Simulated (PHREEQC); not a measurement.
A solution holds 0.062 mol/kgw HF, 0.45 mol/kgw NH4HF2 and 0.11 mol/kgw H3PO4, at 65 °C and 50 atm. It is in equilibrium with CO2 at log p = 0 (atm). Otherwise closed; pH follows from the charge balance.

Computed with PHREEQC (ion-association model, phreeqc.dat).

Precipitation was switched off in this run.

Estimate the pH.

pH 2.81.

In which forms is F present?

HF2- 46 %, HF 40 %, F- 15 % of the F.

Under pressure, the constants of complexes without a molar volume in the database are unreliable. Carbamate, which ammonia and carbonate form, is missing from the database. Away from 25 °C the constants follow the database's enthalpies or fits; those with neither stay at their 25 °C values.
